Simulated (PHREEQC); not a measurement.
PHREEQC input (ion-association model, phreeqc.dat):

```
SOLUTION 1
  temp 25
  units mmol/kgw
  pH 7 charge
  Br 2.4
  Cl 44.2
  Al 5.4
  Mg 14
END
```

Output (species under 1e-10 mol/kgw left out):

```
Initial solution 1.

-----------------------------Solution composition------------------------------

	Elements           Molality       Moles

	Al                5.400e-03   5.400e-03
	Br                2.400e-03   2.400e-03
	Cl                4.420e-02   4.420e-02
	Mg                1.400e-02   1.400e-02

----------------------------Description of solution----------------------------

                                       pH  =   2.695      Charge balance
                                       pe  =   4.000
    Specific Conductance (µS/cm,  25°C)  = 5417
                        Density (g/cm³)  =   0.99894
                               Volume (L)  =   1.00331
                        Activity of water  =   0.999
                 Ionic strength (mol/kgw)  =   7.677e-02
                       Mass of water (kg)  =   1.000e+00
                 Total alkalinity (eq/kg)  =  -2.400e-03
                       Temperature (°C)  =  25.00
                  Electrical balance (eq)  =   6.247e-15
 Percent error, 100*(Cat-|An|)/(Cat+|An|)  =   0.00
                               Iterations  =  13
                                  Total H  = 1.110149e+02
                                  Total O  = 5.550623e+01

----------------------------Distribution of species----------------------------

                                               Log       Log       Log    mole V
   Species          Molality    Activity  Molality  Activity     Gamma  cm³/mol

   H+              2.413e-03   2.018e-03    -2.617    -2.695    -0.078      0.00
   H2O             5.551e+01   9.988e-01     1.744    -0.001     0.000     18.07
Al            5.400e-03
   Al+3            5.387e-03   1.077e-03    -2.269    -2.968    -0.699    -41.21
   AlOH+2          1.268e-05   5.296e-06    -4.897    -5.276    -0.379    -27.17
   Al(OH)2+        2.556e-08   2.055e-08    -7.592    -7.687    -0.095     (0)
Br            2.400e-03
   Br-             2.400e-03   1.859e-03    -2.620    -2.731    -0.111     24.78
Cl            4.420e-02
   Cl-             4.420e-02   3.471e-02    -1.355    -1.459    -0.105     18.30
Mg            1.400e-02
   Mg+2            1.400e-02   6.092e-03    -1.854    -2.215    -0.361    -21.21

------------------------------Saturation indices-------------------------------

  Phase               SI** log IAP   log K(298 K,   1 atm)

  Al(OH)3(a)       -5.68      5.12   10.80  Al(OH)3
  Gibbsite         -2.99      5.12    8.11  Al(OH)3
  H2(g)           -13.44    -16.54   -3.10  H2
  H2O(g)           -1.50     -0.00    1.50  H2O
  O2(g)           -56.41    -59.30   -2.89  O2

**For a gas, SI = log10(fugacity). Fugacity = pressure * phi / 1 atm.
  For ideal gases, phi = 1.
```

No solid was allowed to form. Complexes and solids missing from the database can't appear. Rows of some solids may be left out of the saturation table. The pe isn't typed and stays at its default of 4, so the indices of metals, sulfur and redox gases mean little.
